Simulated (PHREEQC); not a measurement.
Predominance of Cu at 10 °C: total Cu 1e-05 mol/kgw, Cl 0.0015, in an inert sodium salt; pH is set by adding NaOH or an inert acid, and the ionic strength runs from 0.0055 to 0.13 mol/kgw over the map. No CO2 enters from the air. The second axis is pe, inside the stability field of water, with full redox equilibrium. Only these solids could form: Tenorite, Atacamite, CuMetal, Cuprite, Nantokite.  Each point names the form that holds most of the Cu.

All values are PHREEQC results (ion-association model, wateq4f.dat), not measurements.

**Question.** Which form predominates at each of these points? (1) pH 3, pe -1 (Eh -0.06 V); (2) pH 1, pe 0.5 (Eh 0.03 V); (3) pH 10, pe 9.5 (Eh 0.53 V); (4) pH 1, pe 15.5 (Eh 0.87 V); (5) pH 9, pe 9.5 (Eh 0.53 V); (6) pH 1, pe 17 (Eh 0.96 V).

**Answer.** (1) CuMetal (solid); (2) CuMetal (solid); (3) Tenorite (solid); (4) Cu+2; (5) Tenorite (solid); (6) Cu+2.

Phases and species missing from the database can't appear, and slow reactions may keep a real system off this map. At this temperature some constants are extrapolated from 25 °C, and those without enthalpy data are left unchanged. Bromine and chlorine redox is not in the database.
